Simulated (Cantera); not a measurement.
A Cantera script and what it prints.

```python
import numpy as np
import cantera as ct

gas_names = """
    C CF CF2 CF3 CF4 CH CHF3 CH2 CH2F2 CH3 CH3F CH4 C2 C2F2 C2F4 C2H C2HF C2H2,acetylene C2H2,vinylidene
    C2H3,vinyl C2H4 C2H5 C2H6 C3 C3H3,propargyl C3H4,allene C3H4,propyne C3H4,cyclo- C3H5,allyl
    C3H6,propylene C3H6,cyclo- C3H7,n-propyl C3H7,i-propyl C3H8 C4 C4H2 C4H4,1,3-cyclo- C4H6,butadiene
    C4H6,2-butyne C4H6,cyclo- C4H8,1-butene C4H8,cis2-buten C4H8,tr2-butene C4H8,isobutene C4H8,cyclo-
    C4H9,n-butyl C4H9,i-butyl C4H9,s-butyl C4H9,t-butyl C4H10,isobutane C4H10,n-butane C5 C5H6,1,3cyclo-
    C5H8,cyclo- C5H10,1-pentene C5H10,cyclo- C5H11,pentyl C5H11,t-pentyl C5H12,n-pentane C5H12,i-pentane
    CH3C(CH3)2CH3 C6H2 C6H5,phenyl C6H6 C6H10,cyclo- C6H12,1-hexene C6H12,cyclo- C6H13,n-hexyl
    C7H7,benzyl C7H8 C7H14,1-heptene C7H15,n-heptyl C7H16,n-heptane C8H8,styrene C8H10,ethylbenz
    C8H16,1-octene C8H17,n-octyl C8H18,isooctane C8H18,n-octane C9H19,n-nonyl C10H8,naphthale
    C10H21,n-decyl C12H9,o-bipheny C12H10,bipheny F F2 H HF H2 H2F2 H3F3 H4F4 H5F5 H6F6 H7F7
""".split()
cond_names = """
    C(gr) C6H6(L) C7H8(L) C8H18(L),n-octa
""".split()


def load(file, names, dense=False):
    # The tables refer to 1 bar. Condensed volumes are neglected.
    table = {s.name: s for s in ct.Species.list_from_file(file)}
    out = []
    for n in names:
        d = dict(table[n].input_data)
        d["thermo"] = dict(d["thermo"], **{"reference-pressure": 1e5})
        if dense:
            d["equation-of-state"] = {"model": "constant-volume", "density": "1e6 g/cm^3"}
        out.append(ct.Species.from_dict(d))
    return out


gas = ct.Solution(thermo="ideal-gas", species=load("nasa_gas.yaml", gas_names))
cond = {s.name: ct.Solution(thermo="fixed-stoichiometry", species=[s], name=s.name)
        for s in load("nasa_condensed.yaml", cond_names, dense=True)}
atoms = {
    'CH3F': {'C': 1, 'H': 3, 'F': 1},
    'CH4': {'C': 1, 'H': 4},
}
top_T = {'C(gr)': 4500}  # K; cautious upper limits of use, not melting points


def equilibrate(T, P, feed):
    n = {}
    for name, mol in feed.items():
        for a, k in atoms[name].items():
            n[a] = n.get(a, 0.0) + k * mol
    gas.TPX = T, P, n
    mass = sum(n.values()) * gas.mean_molecular_weight
    gas.equilibrate("TP")
    valid = [c for c in cond.values() if c.min_temp <= T <= top_T.get(c.name, c.max_temp)]
    mix = ct.Mixture([(gas, mass / gas.mean_molecular_weight)] + [(c, 0.0) for c in valid])
    mix.T, mix.P = T, P
    mix.equilibrate("TP", solver="vcs", rtol=1e-11, max_steps=5000)
    return mix


results = []
feed = {'CH3F': 1, 'CH4': 0.12}  # mol
P = 16000  # Pa
for T in [1048, 1248, 1448, 1648, 1848, 2048, 2248, 2448, 2648]:
    mix = equilibrate(T, P, feed)
    results.append((T, P, feed, dict(zip(mix.species_names, mix.species_moles))))
    x = sorted(zip(gas.X, gas.species_names), reverse=True)
    print(f"T = {T:g} K  P = {P:g} Pa  gas = {mix.phase_moles(0):.4g} mol")
    print("   x: " + "  ".join(f"{s} {v:.3e}" for v, s in x if v > 0.0001))
    print("   condensed (mol): " + ("  ".join(f"{mix.phase(i).name} {mix.phase_moles(i):.4g}"
          for i in range(1, mix.n_phases) if mix.phase_moles(i) > 1e-12) or "none"))
```

Output:

```
T = 1048 K  P = 16000 Pa  gas = 2.234 mol
   x: H2 5.495e-01  HF 4.477e-01  CH4 2.821e-03
   condensed (mol): C(gr) 1.114
T = 1248 K  P = 16000 Pa  gas = 2.239 mol
   x: H2 5.528e-01  HF 4.467e-01  CH4 5.451e-04
   condensed (mol): C(gr) 1.119
T = 1448 K  P = 16000 Pa  gas = 2.24 mol
   x: H2 5.533e-01  HF 4.465e-01  CH4 1.634e-04
   condensed (mol): C(gr) 1.12
T = 1648 K  P = 16000 Pa  gas = 2.24 mol
   x: H2 5.533e-01  HF 4.464e-01  H 1.656e-04
   condensed (mol): C(gr) 1.12
T = 1848 K  P = 16000 Pa  gas = 2.241 mol
   x: H2 5.526e-01  HF 4.462e-01  H 9.854e-04  C2H2,acetylene 1.423e-04
   condensed (mol): C(gr) 1.119
T = 2048 K  P = 16000 Pa  gas = 2.245 mol
   x: H2 5.497e-01  HF 4.455e-01  H 4.151e-03  C2H2,acetylene 5.763e-04
   condensed (mol): C(gr) 1.117
T = 2248 K  P = 16000 Pa  gas = 2.255 mol
   x: H2 5.413e-01  HF 4.434e-01  H 1.351e-02  C2H2,acetylene 1.793e-03
   condensed (mol): C(gr) 1.112
T = 2448 K  P = 16000 Pa  gas = 2.281 mol
   x: H2 5.211e-01  HF 4.383e-01  H 3.593e-02  C2H2,acetylene 4.506e-03
   condensed (mol): C(gr) 1.099
T = 2648 K  P = 16000 Pa  gas = 2.335 mol
   x: H2 4.813e-01  HF 4.281e-01  H 8.066e-02  C2H2,acetylene 9.376e-03  F 2.157e-04  C2H 1.516e-04
   condensed (mol): C(gr) 1.074
```

Method: chemical equilibrium by Gibbs-energy minimisation in Cantera with the NASA 1993 tables (ideal gas, pure condensed phases).
